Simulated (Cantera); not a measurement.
Input: 1 mol Fe, 0.16 mol NH₃, 67 mol CO, held at 1023.15 K and 100 Torr.

Cantera equilibrium calculation (NASA polynomials, part measured and part estimated; ideal gas, pure solids and liquids). Candidate condensed phases: C, C₆H₆, C₇H₈, C₈H₁₈, Fe, Fe(CO)₅, FeO, Fe(OH)₂, Fe(OH)₃, Fe₂O₃, Fe₃O₄, H₂O; 140 gas species. Condensed phases not in the tables: cementite and carbon dissolved in iron. The numbers say what is thermodynamically allowed, not how fast it happens.

Base state: CO 0.952, CO₂ 0.0431, H₂ 0.00359, N₂ 0.00124, H₂O 0.000125 (mole fractions); condensed: C(graphite) + Fe(α).

Q: What changes in the equilibrium state with this change: Fe replaced by Pb?

A: 
```json
[
 {"species": "CO", "before": "0.952", "after": "0.952"},
 {"species": "CO₂", "before": "0.0431", "after": "0.0431"},
 {"species": "H₂", "before": "0.00359", "after": "0.00359"},
 {"species": "Pb", "before": "0", "after": "0.000201"},
 {"species": "H₂O", "before": "0.000125", "after": "0.000125"},
 {"species": "N₂", "before": "0.00124", "after": "0.00124"},
 {"species": "C(graphite), mol", "before": "2.79", "after": "2.79"},
 {"species": "Fe(α), mol", "before": "1.00", "after": "0"},
 {"species": "Pb(l), mol", "before": "0", "after": "0.987"}
]
```
Further candidate phases: Pb, PbO, PbO₂, Pb₃O₄.
